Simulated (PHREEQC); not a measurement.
Predominance of Ca at 25 °C: total Ca 6e-05 mol/kgw, in an inert sodium salt; pH is set by adding NaOH or an inert acid, and the ionic strength runs from 0.10 to 0.52 mol/kgw over the map. No CO2 enters from the air. The second axis is log10 of total P in mol/kgw; Ca is present as Ca, under 0.21 atm of O2. Solids allowed: Portlandite, Hydroxyapatite. Others were left out.  Each point names the form that holds most of the Ca.

The numbers come from PHREEQC with the ion-association model, wateq4f.dat.

Q: At log total P = -3.53, how does the predominant form change with pH (grid from 2 to 12, step 0.83)?

A: Ca+2 at pH 2 to 7.83; Hydroxyapatite (solid) at pH 8.67 to 12.

Q: At log total P = -4.53, how does the predominant form change with pH (grid from 2 to 12, step 0.83)?

A: Ca+2 at pH 2 to 8.67; Hydroxyapatite (solid) at pH 9.5 to 12.

Phases and species missing from the database can't appear, and slow reactions may keep a real system off this map. H3PO4, which wateq4f.dat lacks, is added to it with the constant of phreeqc.dat.
